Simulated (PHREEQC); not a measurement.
Part of a PHREEQC output (ion-association model, phreeqc.dat) (species under 1e-09 mol/kgw left out):

```
Initial solution 1.

-----------------------------Solution composition------------------------------

	Elements           Molality       Moles

	B                 7.700e-04   7.700e-04
	F                 5.840e-03   5.840e-03
	N(-3)             4.200e-04   4.200e-04
	Si                2.100e-04   2.100e-04

----------------------------Description of solution----------------------------

                                       pH  =   2.957      Charge balance
                                       pe  =   4.000
    Specific Conductance (µS/cm,  56°C)  = 868
                        Density (g/cm³)  =   0.98529
                               Volume (L)  =   1.01511
                        Activity of water  =   1.000
                 Ionic strength (mol/kgw)  =   1.638e-03
                       Mass of water (kg)  =   1.000e+00
                 Total alkalinity (eq/kg)  =  -5.420e-03
                       Temperature (°C)  =  56.00
                  Electrical balance (eq)  =   2.718e-15
 Percent error, 100*(Cat-|An|)/(Cat+|An|)  =   0.00
                               Iterations  =  14
                                  Total H  = 1.110209e+02
                                  Total O  = 5.550849e+01

----------------------------Distribution of species----------------------------

                                               Log       Log       Log    mole V
   Species          Molality    Activity  Molality  Activity     Gamma  cm³/mol

   H+              1.155e-03   1.104e-03    -2.937    -2.957    -0.020      0.00
   H2O             5.551e+01   9.999e-01     1.744    -0.000     0.000     18.29
B             7.700e-04
   H3BO3           5.220e-04   5.222e-04    -3.282    -3.282     0.000     40.92
   BF4-            1.703e-04   1.624e-04    -3.769    -3.789    -0.021     (0)
   BF2(OH)2-       4.254e-05   4.055e-05    -4.371    -4.392    -0.021     (0)
   BF3OH-          3.479e-05   3.317e-05    -4.459    -4.479    -0.021     (0)
   BF(OH)3-        3.303e-07   3.149e-07    -6.481    -6.502    -0.021     (0)
F             5.840e-03
   HF              3.374e-03   3.375e-03    -2.472    -2.472     0.000     13.47
   F-              1.185e-03   1.129e-03    -2.926    -2.947    -0.021     -1.66
   BF4-            1.703e-04   1.624e-04    -3.769    -3.789    -0.021     (0)
   SiF6-2          6.262e-05   5.184e-05    -4.203    -4.285    -0.082     43.05
   BF2(OH)2-       4.254e-05   4.055e-05    -4.371    -4.392    -0.021     (0)
   BF3OH-          3.479e-05   3.317e-05    -4.459    -4.479    -0.021     (0)
   HF2-            1.751e-05   1.669e-05    -4.757    -4.778    -0.021     22.63
   BF(OH)3-        3.303e-07   3.149e-07    -6.481    -6.502    -0.021     (0)
N(-3)         4.200e-04
   NH4+            4.200e-04   4.000e-04    -3.377    -3.398    -0.021     18.27
   NH3             1.487e-09   1.488e-09    -8.828    -8.828     0.000     24.84
Si            2.100e-04
   H4SiO4          1.474e-04   1.474e-04    -3.832    -3.831     0.000     50.23
   SiF6-2          6.262e-05   5.184e-05    -4.203    -4.285    -0.082     43.05

------------------------------Saturation indices-------------------------------

  Phase               SI** log IAP   log K(329 K,   1 atm)

  Chalcedony       -0.61     -3.83   -3.23  SiO2
  H2(g)           -14.05    -17.19   -3.14  H2
  H2O(g)           -0.79     -0.00    0.79  H2O
  NH3(g)          -10.05     -8.83    1.22  NH3
  O2(g)           -45.90    -48.95   -3.05  O2
  Quartz           -0.26     -3.83   -3.57  SiO2
  SiO2(a)          -1.35     -3.83   -2.48  SiO2

**For a gas, SI = log10(fugacity). Fugacity = pressure * phi / 1 atm.
  For ideal gases, phi = 1.
```

### Question
What share of the B does its main species hold, and what mean charge does dissolved B carry?

### Answer
H3BO3 holds 68 % of the B; over all its species the charge per B is -0.32.

This is a speciation only: nothing precipitates in the calculation. Complexes and solids missing from the database can't appear. Away from 25 °C the constants follow the database's enthalpies or fits; those with neither stay at their 25 °C values. SiF6-2 is the database's only silicon fluoride. Real BF4- forms and hydrolyses slowly; the run takes it at equilibrium. Rows of some solids may be left out of the saturation table. The pe isn't typed and stays at its default of 4, so the indices of metals, sulfur and redox gases mean little. The printed conductance leaves out ions that have no diffusion coefficient in the database. Solids whose constants lack an enthalpy keep their 25 °C log K in the table.
